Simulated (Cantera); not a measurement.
Feed: 1 mol CCl4, 0.061 mol Si, held at 2650 K and 0.100 bar.

Method: chemical equilibrium by Gibbs-energy minimisation in Cantera with the NASA 1993 tables (ideal gas, pure condensed phases). Candidate condensed phases: C, Si, SiC; 24 gas species. The tables' values for SiCl3, SiCl are old estimates; treat these amounts as uncertain. Kinetics and transport are ignored.

Base state: Cl 0.980, SiCl2 0.0136, Cl2 0.00408, SiCl3 0.00171, SiCl 0.000131, SiCl4 0.000117, C2Cl2 5.98e-5, C3 4.47e-5 (mole fractions); condensed: C(graphite).

### Question
What changes in the equilibrium state with this change: Si from 0.061 to 0.24 mol?

### Answer
| species | before | after |
|---|---|---|
| Cl | 0.980 | 0.932 |
| SiCl2 | 0.0136 | 0.0566 |
| SiCl3 | 0.00171 | 0.00676 |
| Si | 1.58e-5 | 7.27e-5 |
| SiC2 | 6.14e-6 | 2.83e-5 |
| SiCl | 0.000131 | 0.000574 |
| SiCl4 | 0.000117 | 0.000440 |
| Cl2 | 0.00408 | 0.00369 |
| C(graphite), mol | 0.999 | 0.999 |
